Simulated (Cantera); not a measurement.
## Equilibrium for metals in furnace atmospheres: Ti + CO2 + N2

Feed: 1 mol Ti, 0.76 mol CO2, 70 mol N2, held at 3.90 bar.

Cantera equilibrium calculation (NASA polynomials, part measured and part estimated; ideal gas, pure solids and liquids). Candidate condensed phases: C, Ti, TiC, TiN, TiO, TiO2, Ti2O3, Ti3O5, Ti4O7; 27 gas species. Mutual solubility and eutectic melting of coexisting phases are not modelled. TiN: taken at fixed stoichiometry. Condensed phases not in the tables: Magnéli phases beyond Ti4O7. Kinetics and transport are ignored.

| T (K) | log p N2 | log p CO | log p CO2 | n C(graphite) | n TiN(s) | n TiO2(rutile) | n Ti4O7(s) | n Ti3O5(s) |
|---|---|---|---|---|---|---|---|---|
| 1050 | 0.59 | -2.49 | -5.65 | 0.702 | 0.269 | 0.731 | 0 | 0 |
| 1100 | 0.59 | -2.06 | -5.18 | 0.605 | 0.318 | 0.682 | 0 | 0 |
| 1150 | 0.59 | -1.67 | -4.75 | 0.378 | 0.431 | 0.569 | 0 | 0 |
| 1200 | 0.59 | -1.38 | -4.42 | 0 | 0.620 | 0.380 | 0 | 0 |
| 1250 | 0.59 | -1.38 | -4.39 | 0 | 0.566 | 0 | 0.108 | 0 |
| 1300 | 0.59 | -1.38 | -4.38 | 0 | 0.566 | 0 | 0.108 | 0 |
| 1350 | 0.59 | -1.38 | -4.37 | 0 | 0.566 | 0 | 0.108 | 0 |
| 1400 | 0.59 | -1.38 | -4.36 | 0 | 0.566 | 0 | 0.108 | 0 |
| 1450 | 0.59 | -1.38 | -4.35 | 0 | 0.544 | 0 | 0 | 0.152 |
| 1500 | 0.59 | -1.38 | -4.34 | 0 | 0.544 | 0 | 0 | 0.152 |
| 1550 | 0.59 | -1.38 | -4.34 | 0 | 0.544 | 0 | 0 | 0.152 |
| 1600 | 0.59 | -1.38 | -4.34 | 0 | 0.544 | 0 | 0 | 0.152 |
| 1650 | 0.59 | -1.38 | -4.34 | 0 | 0.545 | 0 | 0 | 0.152 |
| 1700 | 0.59 | -1.38 | -4.33 | 0 | 0.545 | 0 | 0 | 0.152 |
log p: log10 of the partial pressure in bar; n: condensed amount in mol.

From 1050 K to 1150 K the condensed part is C(graphite) + TiN(s) + TiO2(rutile). At 1200 K the condensed part is TiN(s) + TiO2(rutile). From 1250 K to 1400 K the condensed part is TiN(s) + Ti4O7(s). From 1450 K to 1700 K the condensed part is TiN(s) + Ti3O5(s).
